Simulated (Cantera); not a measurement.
**Reactions in the system N-O-Ti**

Source: NASA polynomial tables (part measured, part estimated), evaluated in Cantera. Values are per mole of reaction as written; species without (g) are pure solids or liquids, kept so even where they would boil at 1 bar. TiN, TiO: taken at fixed stoichiometry.

TiO + Ti3O5 = 2 Ti2O3

| T (K) | ΔH° (kJ) | ΔS° (J/K) | ΔG° (kJ) | log10 K | condensed phases |
|---|---|---|---|---|---|
| 300 | -39.8 | -9.1 | -37.1 | 6.45 | TiO(s), Ti3O5(s), Ti2O3(s) |
| 1850 | -35.0 | -7.4 | -21.3 | 0.60 | TiO(s), Ti3O5(s), Ti2O3(s) |
| 1950 | -37.4 | -8.7 | -20.5 | 0.55 | TiO(s), Ti3O5(s), Ti2O3(s) |
| 2050 | -81.9 | -30.7 | -19.0 | 0.48 | TiO(l), Ti3O5(s), Ti2O3(s) |
| 2150 | -46.8 | -16.6 | -11.0 | 0.27 | TiO(l), Ti3O5(l), Ti2O3(l) |
| 2250 | -48.9 | -17.6 | -9.3 | 0.22 | TiO(l), Ti3O5(l), Ti2O3(l) |
| 2350 | -51.0 | -18.5 | -7.5 | 0.17 | TiO(l), Ti3O5(l), Ti2O3(l) |
| 2450 | -53.1 | -19.4 | -5.6 | 0.12 | TiO(l), Ti3O5(l), Ti2O3(l) |
| 2550 | -55.1 | -20.2 | -3.6 | 0.07 | TiO(l), Ti3O5(l), Ti2O3(l) |
| 2650 | -57.2 | -21.0 | -1.5 | 0.03 | TiO(l), Ti3O5(l), Ti2O3(l) |
| 2750 | -59.3 | -21.8 | 0.6 | -0.01 | TiO(l), Ti3O5(l), Ti2O3(l) |

Ti4O7 + 3 N2O(g) = 6 NO(g) + 4 TiO

| T (K) | ΔH° (kJ) | ΔS° (J/K) | ΔG° (kJ) | log10 K | condensed phases |
|---|---|---|---|---|---|
| 300 | 1536.7 | 544.9 | 1373.3 | -239.10 | Ti4O7(s), TiO(s) |
| 1850 | 1538.8 | 536.3 | 546.6 | -15.43 | Ti4O7(s), TiO(s) |
| 1950 | 1541.0 | 537.5 | 492.9 | -13.20 | Ti4O7(s), TiO(s) |
| 2050 | 1479.0 | 502.6 | 448.6 | -11.43 | Ti4O7(l), TiO(l) |
| 2150 | 1472.6 | 499.6 | 398.5 | -9.68 | Ti4O7(l), TiO(l) |
| 2250 | 1466.2 | 496.7 | 348.7 | -8.09 | Ti4O7(l), TiO(l) |
| 2350 | 1459.8 | 493.9 | 299.1 | -6.65 | Ti4O7(l), TiO(l) |
| 2450 | 1453.3 | 491.2 | 249.9 | -5.33 | Ti4O7(l), TiO(l) |
| 2550 | 1446.9 | 488.6 | 200.9 | -4.12 | Ti4O7(l), TiO(l) |
| 2650 | 1440.5 | 486.2 | 152.2 | -3.00 | Ti4O7(l), TiO(l) |
| 2750 | 1434.0 | 483.8 | 103.7 | -1.97 | Ti4O7(l), TiO(l) |

2 N(g) + TiO = Ti + N2O(g)

```json
[
 {"T (K)": "300", "ΔH° (kJ)": "-321.1", "ΔS° (J/K)": "-90.8", "ΔG° (kJ)": "-293.9", "log10 K": "51.17", "condensed phases": "TiO(s), Ti(α)"},
 {"T (K)": "1850", "ΔH° (kJ)": "-345.9", "ΔS° (J/K)": "-119.5", "ΔG° (kJ)": "-124.9", "log10 K": "3.53", "condensed phases": "TiO(s), Ti(β)"},
 {"T (K)": "1950", "ΔH° (kJ)": "-332.9", "ΔS° (J/K)": "-112.8", "ΔG° (kJ)": "-112.9", "log10 K": "3.02", "condensed phases": "TiO(s), Ti(l)"},
 {"T (K)": "2050", "ΔH° (kJ)": "-375.5", "ΔS° (J/K)": "-133.9", "ΔG° (kJ)": "-101.0", "log10 K": "2.57", "condensed phases": "TiO(l), Ti(l)"},
 {"T (K)": "2150", "ΔH° (kJ)": "-375.6", "ΔS° (J/K)": "-133.9", "ΔG° (kJ)": "-87.7", "log10 K": "2.13", "condensed phases": "TiO(l), Ti(l)"},
 {"T (K)": "2250", "ΔH° (kJ)": "-375.5", "ΔS° (J/K)": "-133.9", "ΔG° (kJ)": "-74.3", "log10 K": "1.72", "condensed phases": "TiO(l), Ti(l)"},
 {"T (K)": "2350", "ΔH° (kJ)": "-375.5", "ΔS° (J/K)": "-133.9", "ΔG° (kJ)": "-60.9", "log10 K": "1.35", "condensed phases": "TiO(l), Ti(l)"},
 {"T (K)": "2450", "ΔH° (kJ)": "-375.4", "ΔS° (J/K)": "-133.9", "ΔG° (kJ)": "-47.5", "log10 K": "1.01", "condensed phases": "TiO(l), Ti(l)"},
 {"T (K)": "2550", "ΔH° (kJ)": "-375.4", "ΔS° (J/K)": "-133.8", "ΔG° (kJ)": "-34.1", "log10 K": "0.70", "condensed phases": "TiO(l), Ti(l)"},
 {"T (K)": "2650", "ΔH° (kJ)": "-375.3", "ΔS° (J/K)": "-133.8", "ΔG° (kJ)": "-20.7", "log10 K": "0.41", "condensed phases": "TiO(l), Ti(l)"},
 {"T (K)": "2750", "ΔH° (kJ)": "-375.2", "ΔS° (J/K)": "-133.8", "ΔG° (kJ)": "-7.3", "log10 K": "0.14", "condensed phases": "TiO(l), Ti(l)"}
]
```

3 N2(g) + 2 TiO = 2 N2O(g) + 2 TiN

| T (K) | ΔH° (kJ) | ΔS° (J/K) | ΔG° (kJ) | log10 K | condensed phases |
|---|---|---|---|---|---|
| 300 | 573.2 | -144.0 | 616.4 | -107.32 | TiO(s), TiN(s) |
| 1850 | 556.7 | -157.9 | 848.9 | -23.97 | TiO(s), TiN(s) |
| 1950 | 555.1 | -158.8 | 864.7 | -23.16 | TiO(s), TiN(s) |
| 2050 | 470.1 | -200.8 | 881.8 | -22.47 | TiO(l), TiN(s) |
| 2150 | 470.6 | -200.6 | 901.8 | -21.91 | TiO(l), TiN(s) |
| 2250 | 471.2 | -200.3 | 921.9 | -21.40 | TiO(l), TiN(s) |
| 2350 | 472.0 | -200.0 | 941.9 | -20.94 | TiO(l), TiN(s) |
| 2450 | 473.0 | -199.5 | 961.9 | -20.51 | TiO(l), TiN(s) |
| 2550 | 474.2 | -199.1 | 981.8 | -20.11 | TiO(l), TiN(s) |
| 2650 | 475.6 | -198.5 | 1001.7 | -19.74 | TiO(l), TiN(s) |
| 2750 | 477.2 | -197.9 | 1021.5 | -19.40 | TiO(l), TiN(s) |
